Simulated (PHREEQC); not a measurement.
Part of a PHREEQC output (ion-association model, wateq4f.dat) (species under 1e-09 mol/kgw left out):

```
Initial solution 1.

-----------------------------Solution composition------------------------------

	Elements           Molality       Moles

	As(3)             6.100e-03   6.100e-03
	C(4)              6.500e-04   6.500e-04
	Na                6.500e-04   6.500e-04

----------------------------Description of solution----------------------------

                                       pH  =   6.767      Charge balance
                                       pe  =   4.000
                        Activity of water  =   1.000
                 Ionic strength (mol/kgw)  =   6.502e-04
                       Mass of water (kg)  =   1.000e+00
                 Total alkalinity (eq/kg)  =   6.500e-04
                       Total CO2 (mol/kg)  =   6.500e-04
                       Temperature (°C)  =  89.00
                  Electrical balance (eq)  =   3.130e-13
 Percent error, 100*(Cat-|An|)/(Cat+|An|)  =   0.00
                               Iterations  =   4
                                  Total H  = 1.110310e+02
                                  Total O  = 5.552629e+01

----------------------------Distribution of species----------------------------

                                               Log       Log       Log    mole V
   Species          Molality    Activity  Molality  Activity     Gamma  cm³/mol

   OH-             2.156e-06   2.085e-06    -5.666    -5.681    -0.014     (0)
   H+              1.765e-07   1.710e-07    -6.753    -6.767    -0.014      0.00
   H2O             5.551e+01   9.999e-01     1.744    -0.000     0.000     18.65
As(3)         6.100e-03
   H3AsO3          5.920e-03   5.920e-03    -2.228    -2.228     0.000     (0)
   H2AsO3-         1.804e-04   1.746e-04    -3.744    -3.758    -0.014     (0)
C(4)          6.500e-04
   HCO3-           4.669e-04   4.519e-04    -3.331    -3.345    -0.014     (0)
   CO2             1.827e-04   1.827e-04    -3.738    -3.738     0.000     (0)
   CO3-2           2.214e-07   1.943e-07    -6.655    -6.712    -0.057     (0)
   NaHCO3          1.597e-07   1.598e-07    -6.797    -6.797     0.000     (0)
   NaCO3-          3.351e-08   3.243e-08    -7.475    -7.489    -0.014     (0)
Na            6.500e-04
   Na+             6.498e-04   6.287e-04    -3.187    -3.202    -0.014     (0)
   NaHCO3          1.597e-07   1.598e-07    -6.797    -6.797     0.000     (0)
   NaCO3-          3.351e-08   3.243e-08    -7.475    -7.489    -0.014     (0)

------------------------------Saturation indices-------------------------------

  Phase               SI** log IAP   log K(362 K,   1 atm)

  Arsenolite       -4.01     -4.46   -0.45  As2O3
  As_native       -25.56    -34.53   -8.97  As
  Claudetite       -4.00     -4.46   -0.46  As2O3
  CO2(g)           -1.80     -3.74   -1.94  CO2
  H2(g)           -21.53    -24.91   -3.38  H2
  H2O(g)           -0.15     -0.00    0.15  H2O
  Nahcolite        -6.48     -6.55   -0.07  NaHCO3
  Natron          -13.84    -13.12    0.73  Na2CO3:10H2O
  O2(g)           -22.44    -25.55   -3.11  O2
  Thermonatrite   -12.88    -13.11   -0.24  Na2CO3:H2O
  Trona           -16.53    -19.66   -3.13  NaHCO3:Na2CO3:2H2O

**For a gas, SI = log10(fugacity). Fugacity = pressure * phi / 1 atm.
  For ideal gases, phi = 1.
```

### Question
What share of the As does its main species hold, and what mean charge does dissolved As carry?

### Answer
H3AsO3 holds 97 % of the As; over all its species the charge per As is -0.03.

No solid was allowed to form. Complexes and solids missing from the database can't appear. Constants without temperature data keep their 25 °C values here. Rows of some solids may be left out of the saturation table. The pe isn't typed and stays at its default of 4, so the indices of metals, sulfur and redox gases mean little. Solids whose constants lack an enthalpy keep their 25 °C log K in the table.
